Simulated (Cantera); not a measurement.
An isothermal, constant-pressure homogeneous reactor starts with CH₄ : CO₂ = 1 : 1.2 (molar parts), at 1798 K and 23.7 atm. Integrator tolerance rtol = 1e-08.

Cantera simulation using GRI-Mech 3.0 (53 species, 325 reactions); the numbers are that mechanism's predictions, not measurements. The pressure lies above the range GRI-Mech 3.0 was tuned for (to about 10 atm).

Problem. What does this change do: pressure from 23.7 atm to 9.87 atm?

Solution. 
```
quantity                                              before                                      after
-----------------  -----------------------------------------  -----------------------------------------
x(CH₄) at 8.00 s   0.000141 (gas-phase equilibrium 0.000150)    2.58e-5 (gas-phase equilibrium 2.61e-5)
x(CO₂) at 8.00 s       0.0112 (gas-phase equilibrium 0.0112)      0.0112 (gas-phase equilibrium 0.0112)
x(H₂O₂) at 8.00 s      <1e-12 (gas-phase equilibrium <1e-12)      <1e-12 (gas-phase equilibrium <1e-12)
x(O₂) at 8.00 s        <1e-12 (gas-phase equilibrium <1e-12)  1.95e-12 (gas-phase equilibrium 1.95e-12)
x(CH₂O) at 8.00 s    2.25e-6 (gas-phase equilibrium 2.25e-6)    9.36e-7 (gas-phase equilibrium 9.36e-7)
x(C₂H₆) at 8.00 s  4.08e-10 (gas-phase equilibrium 4.59e-10)  1.37e-11 (gas-phase equilibrium 1.39e-11)
```

Problem. What does this change do: temperature 1798 to 1350 K?

Solution. 
```json
[
 {"quantity": "x(CH₄) at 8.00 s", "before": "0.000141 (gas-phase equilibrium 0.000150)", "after": "0.227 (gas-phase equilibrium 0.0166)"},
 {"quantity": "x(CO₂) at 8.00 s", "before": "0.0112 (gas-phase equilibrium 0.0112)", "after": "0.302 (gas-phase equilibrium 0.0249)"},
 {"quantity": "x(H₂O₂) at 8.00 s", "before": "<1e-12 (gas-phase equilibrium <1e-12)", "after": "<1e-12 (gas-phase equilibrium <1e-12)"},
 {"quantity": "x(O₂) at 8.00 s", "before": "<1e-12 (gas-phase equilibrium <1e-12)", "after": "<1e-12 (gas-phase equilibrium <1e-12)"},
 {"quantity": "x(CH₂O) at 8.00 s", "before": "2.25e-6 (gas-phase equilibrium 2.25e-6)", "after": "8.02e-7 (gas-phase equilibrium 2.31e-6)"},
 {"quantity": "x(C₂H₆) at 8.00 s", "before": "4.08e-10 (gas-phase equilibrium 4.59e-10)", "after": "0.00180 (gas-phase equilibrium 1.15e-6)"}
]
```
